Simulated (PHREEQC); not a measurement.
PHREEQC input (ion-association model, wateq4f.dat):

```
SOLUTION 1
  temp 25
  units mmol/kgw
  pH 7 charge
  N(5) 15.032
  K 0.032
  B 0.047
END
```

Output (species under 1e-10 mol/kgw left out):

```
Initial solution 1.

-----------------------------Solution composition------------------------------

	Elements           Molality       Moles

	B                 4.700e-05   4.700e-05
	K                 3.200e-05   3.200e-05
	N(5)              1.503e-02   1.503e-02

----------------------------Description of solution----------------------------

                                       pH  =   1.870      Charge balance
                                       pe  =   4.000
                        Activity of water  =   0.999
                 Ionic strength (mol/kgw)  =   1.503e-02
                       Mass of water (kg)  =   1.000e+00
                 Total alkalinity (eq/kg)  =  -1.500e-02
                       Temperature (°C)  =  25.00
                  Electrical balance (eq)  =   4.892e-13
 Percent error, 100*(Cat-|An|)/(Cat+|An|)  =   0.00
                               Iterations  =   9
                                  Total H  = 1.110276e+02
                                  Total O  = 5.555145e+01

----------------------------Distribution of species----------------------------

                                               Log       Log       Log    mole V
   Species          Molality    Activity  Molality  Activity     Gamma  cm³/mol

   H+              1.500e-02   1.350e-02    -1.824    -1.870    -0.046      0.00
   H2O             5.551e+01   9.995e-01     1.744    -0.000     0.000     18.07
B             4.700e-05
   H3BO3           4.700e-05   4.716e-05    -4.328    -4.326     0.002     (0)
K             3.200e-05
   K+              3.200e-05   2.822e-05    -4.495    -4.549    -0.055     (0)
N(5)          1.503e-02
   NO3-            1.503e-02   1.322e-02    -1.823    -1.879    -0.056     (0)

------------------------------Saturation indices-------------------------------

  Phase               SI** log IAP   log K(298 K,   1 atm)

  H2(g)           -11.74    -14.89   -3.15  H2
  H2O(g)           -1.51     -0.00    1.51  H2O
  O2(g)           -59.71    -62.60   -2.89  O2

**For a gas, SI = log10(fugacity). Fugacity = pressure * phi / 1 atm.
  For ideal gases, phi = 1.
```

Precipitation was switched off in this run. Rows of some solids may be left out of the saturation table. The pe isn't typed and stays at its default of 4, so the indices of metals, sulfur and redox gases mean little.
